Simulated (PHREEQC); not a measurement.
PHREEQC input (ion-association model, phreeqc.dat):

```
SOLUTION 1
  temp 20
  units mmol/kgw
  pH 7 charge
  N(5) 11
  B 29
END
```

Output (species under 1e-12 mol/kgw left out):

```
Initial solution 1.

-----------------------------Solution composition------------------------------

	Elements           Molality       Moles

	B                 2.900e-02   2.900e-02
	N(5)              1.100e-02   1.100e-02

----------------------------Description of solution----------------------------

                                       pH  =   1.999      Charge balance
                                       pe  =   4.000
    Specific Conductance (µS/cm,  20°C)  = 3824
                        Density (g/cm³)  =   0.99924
                               Volume (L)  =   1.00325
                        Activity of water  =   0.999
                 Ionic strength (mol/kgw)  =   1.100e-02
                       Mass of water (kg)  =   1.000e+00
                 Total alkalinity (eq/kg)  =  -1.100e-02
                       Temperature (°C)  =  20.00
                  Electrical balance (eq)  =   4.973e-11
 Percent error, 100*(Cat-|An|)/(Cat+|An|)  =   0.00
                               Iterations  =   9
                                  Total H  = 1.111104e+02
                                  Total O  = 5.562622e+01

----------------------------Distribution of species----------------------------

                                               Log       Log       Log    mole V
   Species          Molality    Activity  Molality  Activity     Gamma  cm³/mol

   H+              1.100e-02   1.002e-02    -1.959    -1.999    -0.041      0.00
   H2O             5.551e+01   9.991e-01     1.744    -0.000     0.000     18.05
B             2.900e-02
   H3BO3           2.900e-02   2.907e-02    -1.538    -1.537     0.001     38.83
   H2BO3-          1.693e-09   1.522e-09    -8.771    -8.818    -0.046     (0)
N(5)          1.100e-02
   NO3-            1.100e-02   9.847e-03    -1.959    -2.007    -0.048     29.04

------------------------------Saturation indices-------------------------------

  Phase               SI** log IAP   log K(293 K,   1 atm)

  H2(g)           -12.04    -15.13   -3.09  H2
  H2O(g)           -1.63     -0.00    1.63  H2O
  O2(g)           -60.92    -63.77   -2.85  O2

**For a gas, SI = log10(fugacity). Fugacity = pressure * phi / 1 atm.
  For ideal gases, phi = 1.
```

This is a speciation only: nothing precipitates in the calculation. Rows of some solids may be left out of the saturation table. The pe isn't typed and stays at its default of 4, so the indices of metals, sulfur and redox gases mean little.
